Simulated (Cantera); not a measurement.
An adiabatic, constant-pressure homogeneous reactor starts with C2H4 : O2 : N2 = 1 : 2.73 : 10.3 (molar parts), equivalence ratio 1.1, at 1600 K and 4.93 atm.

Cantera simulation using GRI-Mech 3.0 (53 species, 325 reactions); the numbers are that mechanism's predictions, not measurements. GRI-Mech 3.0 was tuned for natural gas; its chemistry of ethylene as a main component is partial and can be far from experiment. Above 3000 K some thermodynamic fits are extrapolated.

Problem. Predict: time of steepest temperature rise; temperature at 2.00 s; equilibrium temperature; x(O2) at 2.00 s; x(CO2) at 2.00 s; x(H2) at 2.00 s; x(H) at 2.00 s.

Solution. 
```
Item                                                                 Value
---------------------------------  ---------------------------------------
time of steepest temperature rise                                  5.62 µs
temperature at 2.00 s                                               3002 K
equilibrium temperature                                             3002 K
x(O2) at 2.00 s                      0.0154 (gas-phase equilibrium 0.0154)
x(CO2) at 2.00 s                     0.0606 (gas-phase equilibrium 0.0606)
x(H2) at 2.00 s                      0.0169 (gas-phase equilibrium 0.0169)
x(H) at 2.00 s                     0.00929 (gas-phase equilibrium 0.00929)
```
